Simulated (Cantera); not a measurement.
## Reactions in the system Cr-N-O

Source: NASA polynomial tables (part measured, part estimated), evaluated in Cantera. Values are per mole of reaction as written; species without (g) are pure solids or liquids, kept so even where they would boil at 1 bar.

2 O3(g) + 2 Cr2N → N2(g) + 2 Cr2O3

```csv
T (K),ΔH° (kJ),ΔS° (J/K),ΔG° (kJ),log10 K
873,-2294.4,-236.6,-2087.8,124.92
898,-2294.4,-236.7,-2081.9,121.10
923,-2294.5,-236.7,-2076.0,117.48
948,-2294.6,-236.9,-2070.1,114.06
973,-2294.7,-237.0,-2064.1,110.81
998,-2294.9,-237.1,-2058.2,107.72
1023,-2295.0,-237.3,-2052.3,104.79
1048,-2295.2,-237.4,-2046.3,101.99
1073,-2295.4,-237.6,-2040.4,99.33
1098,-2295.6,-237.8,-2034.5,96.78
```

12 CrN + O3(g) → 6 Cr2N + 3 N2O(g)

```tsv
T (K)	ΔH° (kJ)	ΔS° (J/K)	ΔG° (kJ)	log10 K
873	734.3	309.7	463.9	-27.76
898	734.4	309.8	456.1	-26.53
923	734.5	310.0	448.4	-25.38
948	734.8	310.3	440.6	-24.28
973	735.1	310.6	432.9	-23.24
998	735.5	311.0	425.1	-22.25
1023	735.9	311.4	417.3	-21.31
1048	736.4	311.9	409.5	-20.41
1073	737.0	312.4	401.7	-19.56
1098	737.6	313.0	393.9	-18.74
```

N(g) + Cr2O3 → CrO3(g) + CrN

| T (K) | ΔH° (kJ) | ΔS° (J/K) | ΔG° (kJ) | log10 K |
|---|---|---|---|---|
| 873 | 241.0 | 47.9 | 199.1 | -11.91 |
| 898 | 240.6 | 47.5 | 197.9 | -11.51 |
| 923 | 240.2 | 47.0 | 196.7 | -11.13 |
| 948 | 239.8 | 46.6 | 195.6 | -10.78 |
| 973 | 239.4 | 46.2 | 194.4 | -10.44 |
| 998 | 239.0 | 45.8 | 193.3 | -10.11 |
| 1023 | 238.6 | 45.4 | 192.1 | -9.81 |
| 1048 | 238.2 | 45.0 | 191.0 | -9.52 |
| 1073 | 237.8 | 44.6 | 189.9 | -9.24 |
| 1098 | 237.4 | 44.3 | 188.8 | -8.98 |
